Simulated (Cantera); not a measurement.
Predominance diagram of Fe at 802 °C against the partial pressures of O2 and H2O (log10, bar). Source: NASA polynomial tables (part measured, part estimated), evaluated in Cantera. Candidates: Fe(α), FeO(s), Fe(OH)2(s), Fe(OH)3(s), Fe2O3(s), Fe3O4(s). Only these pure phases compete in this equilibrium. FeO: taken at fixed stoichiometry.

```
log p(H2O) \ log p(O2)
        columns: -14, -13.4, -12.8, -12.2, -11.6, -11, -10.3, -9.7, -9.1, -8.5, -7.9, -7.3, -6.7, -6.1, -5.5, -4.9, -4.3, -3.7, -3, -2.4, -1.8, -1.2, -0.6, 0
      0  A A A A A A A A A B B B B B B B B B B B B B B B
   -1.3  A A A A A A A A A B B B B B B B B B B B B B B B
   -2.6  A A A A A A A A A B B B B B B B B B B B B B B B
   -3.9  A A A A A A A A A B B B B B B B B B B B B B B B
   -5.1  A A A A A A A A A B B B B B B B B B B B B B B B
   -6.4  A A A A A A A A A B B B B B B B B B B B B B B B
   -7.7  A A A A A A A A A B B B B B B B B B B B B B B B
     -9  A A A A A A A A A B B B B B B B B B B B B B B B
  -10.3  A A A A A A A A A B B B B B B B B B B B B B B B
  -11.6  A A A A A A A A A B B B B B B B B B B B B B B B
  -12.9  A A A A A A A A A B B B B B B B B B B B B B B B
  -14.1  A A A A A A A A A B B B B B B B B B B B B B B B
  -15.4  A A A A A A A A A B B B B B B B B B B B B B B B
  -16.7  A A A A A A A A A B B B B B B B B B B B B B B B
    -18  A A A A A A A A A B B B B B B B B B B B B B B B
```

A: Fe3O4(s); B: Fe2O3(s).
